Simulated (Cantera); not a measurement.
A perfectly stirred reactor is fed with C₂H₆ : O₂ : N₂ = 1 : 8.75 : 32.9 (molar parts), equivalence ratio 0.40, at 1.00 bar; it is adiabatic with a 375 K inlet, and is followed from long to short residence time, starting on the burning branch (τ in s: 0.024, 0.013, 0.0075, 0.0042, 0.0024, 0.0013, 0.00076, 0.00043, 0.00024, 0.00014, 7.7e-05).

Model: GRI-Mech 3.0 (53 species, 325 reactions), integrated in Cantera.

**Question.** What does this change do: pressure from 1.00 bar to 19.0 bar?

**Answer.** 
| quantity | before | after |
|---|---|---|
| blow-out, bracketed by the residence times tried | burning at 7.50 ms, out at 4.20 ms | burning at 13.0 ms, out at 7.50 ms |
| x(C₂H₆) at τ = 24.0 ms | 2.11e-5 | 7.65e-5 |
| x(O₂) at τ = 24.0 ms | 0.123 | 0.125 |
| x(C₂H₂) at τ = 24.0 ms | 1.38e-6 | 1.10e-5 |
| x(HCN) at τ = 24.0 ms | 4.11e-10 | 5.78e-11 |
| x(N₂O) at τ = 24.0 ms | 8.11e-7 | 1.73e-6 |
| x(C₂H₆) at τ = 1.30 ms | 0.0234 | 0.0234 |
| x(O₂) at τ = 1.30 ms | 0.205 | 0.205 |
| x(C₂H₂) at τ = 1.30 ms | <1e-12 | <1e-12 |
| x(HCN) at τ = 1.30 ms | <1e-12 | <1e-12 |
| x(N₂O) at τ = 1.30 ms | <1e-12 | <1e-12 |
The pressure lies above the range GRI-Mech 3.0 was tuned for (to about 10 atm).
